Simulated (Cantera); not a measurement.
A Cantera script and its output.

```python
import numpy as np
import cantera as ct

gas = ct.Solution("gri30.yaml")
gas.TPX = 623, 790000, {'C2H6': 1, 'O2': 2.33, 'N2': 8.77}
flame = ct.FreeFlame(gas, width=0.0094)
flame.set_refine_criteria(ratio=3, slope=0.08, curve=0.16)
flame.transport_model = "mixture-averaged"
flame.solve(loglevel=0, auto=True)
z, T = flame.grid, flame.T
thick = (T[-1] - T[0]) / np.gradient(T, z).max()
show = ['C2H6', 'O2', 'CH4', 'CO2', 'NO2', 'N2O']
print(f"laminar burning velocity  {flame.velocity[0] * 100:.3f} cm/s")
print(f"burnt temperature         {T[-1]:.1f} K")
print(f"thermal thickness         {thick * 1e3:.4f} mm")
print(f"grid points               {len(z)}")
z0 = z[flame.heat_release_rate.argmax()]
print(f"{'z/mm':>9s}{'T/K':>9s}{'u/(m/s)':>9s}" + "".join(f"{s:>11s}" for s in show))
rows = []
for k in (-3, -2, -1.5, -1, -0.5, -0.25, 0, 0.25, 0.5, 1, 2, 4, 8):
    zz = z0 + k * thick
    rows.append([k * thick, np.interp(zz, z, T), np.interp(zz, z, flame.velocity),
                 *(np.interp(zz, z, flame.X[gas.species_index(s)]) for s in show)])
    print(f"{rows[-1][0] * 1e3:9.3f}{rows[-1][1]:9.1f}{rows[-1][2]:9.3f}" + "".join(f"{x:11.3e}" for x in rows[-1][3:]))
```

Result:

```
laminar burning velocity  49.813 cm/s
burnt temperature         2189.8 K
thermal thickness         0.0845 mm
grid points               148
     z/mm      T/K  u/(m/s)       C2H6         O2        CH4        CO2        NO2        N2O
   -0.253    623.7    0.501  8.228e-02  1.916e-01  6.684e-06  1.351e-06  7.862e-10  5.513e-12
   -0.169    628.2    0.507  8.175e-02  1.900e-01  4.616e-05  1.436e-05  7.370e-09  5.959e-11
   -0.127    645.7    0.525  8.080e-02  1.871e-01  1.857e-04  8.705e-05  3.899e-08  3.671e-10
   -0.084    735.6    0.608  7.671e-02  1.759e-01  8.683e-04  6.725e-04  2.397e-07  2.895e-09
   -0.042   1116.7    0.958  5.234e-02  1.303e-01  3.849e-03  5.066e-03  8.575e-07  2.231e-08
   -0.021   1480.0    1.307  2.160e-02  8.424e-02  6.859e-03  1.139e-02  3.560e-07  5.065e-08
    0.000   1829.6    1.654  1.904e-03  3.927e-02  7.335e-03  2.029e-02  2.559e-08  7.655e-08
    0.021   2028.6    1.846  5.881e-05  1.544e-02  4.211e-03  2.805e-02  4.425e-09  6.137e-08
    0.042   2116.1    1.927  1.028e-05  6.228e-03  2.500e-03  3.313e-02  1.872e-09  3.731e-08
    0.084   2172.8    1.977  2.011e-06  1.376e-03  1.494e-03  3.815e-02  6.499e-10  1.520e-08
    0.169   2193.3    1.995  4.517e-07  1.696e-04  1.077e-03  4.130e-02  2.684e-10  6.516e-09
    0.338   2196.2    2.000  1.535e-07  9.998e-06  7.925e-04  4.262e-02  2.111e-10  4.799e-09
    0.676   2194.2    2.001  5.349e-08  7.791e-07  4.915e-04  4.260e-02  2.457e-10  5.195e-09
```

Model: GRI-Mech 3.0 (53 species, 325 reactions), integrated in Cantera. Burning velocities carry a grid error of a few per cent, more on coarse grids.
